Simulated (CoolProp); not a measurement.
A single-stage vapour-compression cycle with the fluid: evaporating at 230.15 K (dew point), condensing at 281.15 K (bubble point), superheat 5 K, subcooling 8 K, compressor efficiency 0.9, no pressure losses. The same conditions are run with several fluids, on thermodynamics alone (safety and materials aside).

Values from CoolProp's reference Helmholtz-energy equation of state of each fluid (R115: Lemmon 2016; propane: Lemmon 2009; trans-2-butene: Lemmon 2005; R1234yf: Lemmon 2022; CH2F2 (R32): Tillner-Roth 1997; hydrogen chloride: Thol 2018).

### Question
Rank R115, propane, trans-2-butene, R1234yf, CH2F2 (R32), hydrogen chloride by cooling COP, highest first.

### Answer
trans-2-butene (3.59), propane (3.48), R1234yf (3.43), CH2F2 (R32) (3.33), R115 (3.30), hydrogen chloride (3.10)

```
fluid              pressure ratio  discharge temperature (K)  refrigerating effect (kJ/kg)  volumetric capacity (kJ/m³)
-----------------  --------------  -------------------------  ----------------------------  ---------------------------
R115                         6.60                      284.2                          88.2                          615
propane                      6.17                      305.2                           332                          755
trans-2-butene               10.1                      306.3                           358                          135
R1234yf                      7.66                      291.7                           138                          445
CH2F2 (R32)                  6.75                      354.4                           305                         1320
hydrogen chloride            4.62                      373.1                           317                         4500
```
